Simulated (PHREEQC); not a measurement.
PHREEQC input (ion-association model, wateq4f.dat):

```
SOLUTION 1
  temp 25
  units mol/kgw
  pH 7 charge
  S(6) 0.0097
  Cu(2) 0.0097
  As(5) 0.021
  Cl 6.9e-05
  Na 6.9e-05
  C(4) 1 CO2(g) -2
END
```

Output:

```
Initial solution 1.

-----------------------------Solution composition------------------------------

	Elements           Molality       Moles

	As(5)             2.100e-02   2.100e-02
	C(4)              3.377e-04   3.377e-04  Equilibrium with CO2(g)
	Cl                6.900e-05   6.900e-05
	Cu(2)             9.700e-03   9.700e-03
	Na                6.900e-05   6.900e-05
	S(6)              9.700e-03   9.700e-03

----------------------------Description of solution----------------------------

                                       pH  =   2.171      Charge balance
                                       pe  =   4.000
                        Activity of water  =   0.999
                 Ionic strength (mol/kgw)  =   3.581e-02
                       Mass of water (kg)  =   1.000e+00
                 Total alkalinity (eq/kg)  =  -2.100e-02
                       Total CO2 (mol/kg)  =   3.377e-04
                       Temperature (°C)  =  25.00
                  Electrical balance (eq)  =   7.091e-12
 Percent error, 100*(Cat-|An|)/(Cat+|An|)  =   0.00
                               Iterations  =  12
                                  Total H  = 1.110754e+02
                                  Total O  = 5.562969e+01

----------------------------Distribution of species----------------------------

                                               Log       Log       Log    mole V
   Species          Molality    Activity  Molality  Activity     Gamma  cm³/mol

   H+              7.774e-03   6.742e-03    -2.109    -2.171    -0.062      0.00
   OH-             1.781e-12   1.484e-12   -11.749   -11.829    -0.079     (0)
   H2O             5.551e+01   9.992e-01     1.744    -0.000     0.000     18.07
As(5)         2.100e-02
   H3AsO4          1.110e-02   1.119e-02    -1.955    -1.951     0.004     (0)
   H2AsO4-         9.902e-03   8.319e-03    -2.004    -2.080    -0.076     (0)
   HAsO4-2         1.714e-07   8.536e-08    -6.766    -7.069    -0.303     (0)
   AsO4-3          1.360e-16   2.835e-17   -15.866   -16.547    -0.681     (0)
C(4)          3.377e-04
   CO2             3.377e-04   3.405e-04    -3.472    -3.468     0.004     (0)
   CuHCO3+         5.272e-08   4.429e-08    -7.278    -7.354    -0.076     (0)
   HCO3-           2.651e-08   2.244e-08    -7.577    -7.649    -0.072     (0)
   CuCO3           3.274e-12   3.301e-12   -11.485   -11.481     0.004     (0)
   NaHCO3          7.176e-13   7.235e-13   -12.144   -12.141     0.004     (0)
   CO3-2           3.037e-16   1.561e-16   -15.518   -15.807    -0.289     (0)
   NaCO3-          1.968e-19   1.667e-19   -18.706   -18.778    -0.072     (0)
   Cu(CO3)2-2      1.303e-24   6.488e-25   -23.885   -24.188    -0.303     (0)
Cl            6.900e-05
   Cl-             6.828e-05   5.696e-05    -4.166    -4.244    -0.079     (0)
   CuCl+           7.212e-07   6.036e-07    -6.142    -6.219    -0.077     (0)
   CuCl2           1.831e-11   1.846e-11   -10.737   -10.734     0.004     (0)
   CuCl3-          4.458e-18   3.732e-18   -17.351   -17.428    -0.077     (0)
   CuCl4-2         2.099e-24   1.065e-24   -23.678   -23.973    -0.295     (0)
Cu(2)         9.700e-03
   Cu+2            7.523e-03   3.938e-03    -2.124    -2.405    -0.281     (0)
   CuSO4           2.176e-03   2.194e-03    -2.662    -2.659     0.004     (0)
   CuCl+           7.212e-07   6.036e-07    -6.142    -6.219    -0.077     (0)
   CuHCO3+         5.272e-08   4.429e-08    -7.278    -7.354    -0.076     (0)
   CuOH+           6.973e-09   5.836e-09    -8.157    -8.234    -0.077     (0)
   Cu2(OH)2+2      2.992e-11   1.490e-11   -10.524   -10.827    -0.303     (0)
   CuCl2           1.831e-11   1.846e-11   -10.737   -10.734     0.004     (0)
   CuCO3           3.274e-12   3.301e-12   -11.485   -11.481     0.004     (0)
   Cu(OH)2         1.792e-12   1.807e-12   -11.747   -11.743     0.004     (0)
   CuCl3-          4.458e-18   3.732e-18   -17.351   -17.428    -0.077     (0)
   Cu(OH)3-        1.921e-23   1.614e-23   -22.716   -22.792    -0.076     (0)
   CuCl4-2         2.099e-24   1.065e-24   -23.678   -23.973    -0.295     (0)
   Cu(CO3)2-2      1.303e-24   6.488e-25   -23.885   -24.188    -0.303     (0)
   Cu(OH)4-2       9.582e-34   4.773e-34   -33.019   -33.321    -0.303     (0)
H(0)          6.383e-16
   H2              3.191e-16   3.218e-16   -15.496   -15.492     0.004     (0)
Na            6.900e-05
   Na+             6.807e-05   5.733e-05    -4.167    -4.242    -0.075     (0)
   NaSO4-          9.261e-07   7.842e-07    -6.033    -6.106    -0.072     (0)
   NaHCO3          7.176e-13   7.235e-13   -12.144   -12.141     0.004     (0)
   NaCO3-          1.968e-19   1.667e-19   -18.706   -18.778    -0.072     (0)
O(0)          0.000e+00
   O2              0.000e+00   0.000e+00   -61.399   -61.396     0.004     (0)
S(6)          9.700e-03
   SO4-2           5.395e-03   2.729e-03    -2.268    -2.564    -0.296     (0)
   CuSO4           2.176e-03   2.194e-03    -2.662    -2.659     0.004     (0)
   HSO4-           2.128e-03   1.789e-03    -2.672    -2.747    -0.075     (0)
   NaSO4-          9.261e-07   7.842e-07    -6.033    -6.106    -0.072     (0)

------------------------------Saturation indices-------------------------------

  Phase               SI** log IAP   log K(298 K,   1 atm)

  Antlerite        -9.38     -1.09    8.29  Cu3(OH)4SO4
  As2O5(cr)       -12.13     -3.90    8.23  As2O5
  Atacamite        -9.88     -2.54    7.34  Cu2(OH)3Cl
  Azurite         -17.58    -13.83    3.75  Cu3(OH)2(CO3)2
  Brochantite     -14.50      0.84   15.34  Cu4(OH)6SO4
  Chalcanthite     -2.33     -4.97   -2.64  CuSO4:5H2O
  CO2(g)           -2.00     -3.47   -1.47  CO2
  Cu(OH)2          -6.70      1.94    8.64  Cu(OH)2
  Cu3(AsO4)2:6w    -5.19    -40.31  -35.12  Cu3(AsO4)2:6H2O
  CuCO3            -8.58    -18.21   -9.63  CuCO3
  CuOCuSO4        -14.56     -3.03   11.53  CuO:CuSO4
  CuSO4            -7.98     -4.97    3.01  CuSO4
  H2(g)           -12.34    -15.49   -3.15  H2
  H2O(g)           -1.51     -0.00    1.51  H2O
  Halite          -10.07     -8.49    1.58  NaCl
  Langite         -15.95      0.84   16.79  Cu4(OH)6SO4:H2O
  Malachite       -11.10     -5.95    5.15  Cu2(OH)2CO3
  Melanothallite  -14.62    -10.89    3.73  CuCl2
  Mirabilite       -9.94    -11.05   -1.11  Na2SO4:10H2O
  Nahcolite       -11.34    -11.89   -0.55  NaHCO3
  Natron          -22.98    -24.29   -1.31  Na2CO3:10H2O
  O2(g)           -58.50    -61.40   -2.89  O2
  Tenorite         -5.68      1.94    7.62  CuO
  Thenardite      -10.87    -11.05   -0.18  Na2SO4
  Thermonatrite   -24.42    -24.29    0.12  Na2CO3:H2O
  Trona           -35.39    -36.18   -0.80  NaHCO3:Na2CO3:2H2O

**For a gas, SI = log10(fugacity). Fugacity = pressure * phi / 1 atm.
  For ideal gases, phi = 1.
```

This is a speciation only: nothing precipitates in the calculation. The database has no arsenate complexes of Cu. Rows of some solids may be left out of the saturation table. The pe isn't typed and stays at its default of 4, so the indices of metals, sulfur and redox gases mean little.
